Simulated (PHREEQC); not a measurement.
PHREEQC input (ion-association model, wateq4f.dat):

```
SOLUTION 1
  temp 25
  units mol/kgw
  pH 7 charge
  Cl 0.0062
  N(-3) 0.0062
  Na 0.19
END
```

Output:

```
Initial solution 1.

-----------------------------Solution composition------------------------------

	Elements           Molality       Moles

	Cl                6.200e-03   6.200e-03
	N(-3)             6.200e-03   6.200e-03
	Na                1.900e-01   1.900e-01

----------------------------Description of solution----------------------------

                                       pH  =  13.119      Charge balance
                                       pe  =   4.000
                        Activity of water  =   0.993
                 Ionic strength (mol/kgw)  =   1.900e-01
                       Mass of water (kg)  =   1.000e+00
                 Total alkalinity (eq/kg)  =   1.900e-01
                       Temperature (°C)  =  25.00
                  Electrical balance (eq)  =  -4.718e-10
 Percent error, 100*(Cat-|An|)/(Cat+|An|)  =  -0.00
                               Iterations  =  10
                                  Total H  = 1.112148e+02
                                  Total O  = 5.569002e+01

----------------------------Distribution of species----------------------------

                                               Log       Log       Log    mole V
   Species          Molality    Activity  Molality  Activity     Gamma  cm³/mol

   OH-             1.838e-01   1.307e-01    -0.736    -0.884    -0.148     (0)
   H+              9.517e-14   7.610e-14   -13.022   -13.119    -0.097      0.00
   H2O             5.551e+01   9.934e-01     1.744    -0.003     0.000     18.07
Cl            6.200e-03
   Cl-             6.200e-03   4.438e-03    -2.208    -2.353    -0.145     (0)
H(0)          7.848e-38
   H2              3.924e-38   4.099e-38   -37.406   -37.387     0.019     (0)
N(-3)         6.200e-03
   NH3             6.199e-03   6.199e-03    -2.208    -2.208     0.000     (0)
   NH4+            1.106e-06   8.277e-07    -5.956    -6.082    -0.126     (0)
Na            1.900e-01
   Na+             1.900e-01   1.418e-01    -0.721    -0.848    -0.127     (0)
O(0)          4.687e-18
   O2              2.343e-18   2.448e-18   -17.630   -17.611     0.019     (0)

------------------------------Saturation indices-------------------------------

  Phase               SI** log IAP   log K(298 K,   1 atm)

  H2(g)           -34.24    -37.39   -3.15  H2
  H2O(g)           -1.51     -0.00    1.51  H2O
  Halite           -4.78     -3.20    1.58  NaCl
  NH3(g)           -3.98     -2.21    1.77  NH3
  O2(g)           -14.72    -17.61   -2.89  O2

**For a gas, SI = log10(fugacity). Fugacity = pressure * phi / 1 atm.
  For ideal gases, phi = 1.
```

This is a speciation only: nothing precipitates in the calculation. Rows of some solids may be left out of the saturation table. The pe isn't typed and stays at its default of 4, so the indices of metals, sulfur and redox gases mean little.
